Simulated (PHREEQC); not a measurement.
Model water analysis in mg/L, 90 °C, pH 6.32, pe 10.2:

| constituent | mg/L |
|---|---|
| Na | 177 |
| K | 37.3 |
| Ca | 193 |
| Mg | 20.8 |
| Cl | 140 |
| S(6) as SO4 | 248 |
| Alkalinity as HCO3 | 683 |
| Br | 1.14 |
| Cu(2) | 7.2 |
| Ba | 2.75 |
| F | 5.7 |
| Zn | 0.61 |

Cl is adjusted to close the charge balance.
Valence states are taken as typed.

The numbers come from PHREEQC with the ion-association model, wateq4f.dat.

### Question
The ionic strength comes out as 0.0239 mol/kgw. What activity coefficients do Br-, CaHCO3+, HCO3-, Cu+2, BaHCO3+ get?

### Answer
Br- 0.84, CaHCO3+ 0.85, HCO3- 0.85, Cu+2 0.53, BaHCO3+ 0.84.

Precipitation was switched off in this run. Saturation is exceeded, for instance for Malachite, Barite; the values hold only as long as no solid forms. At this temperature some constants are extrapolated from 25 °C, and those without enthalpy data are left unchanged. The database's zinc carbonate complexes are estimates, stronger than later reviews accept.
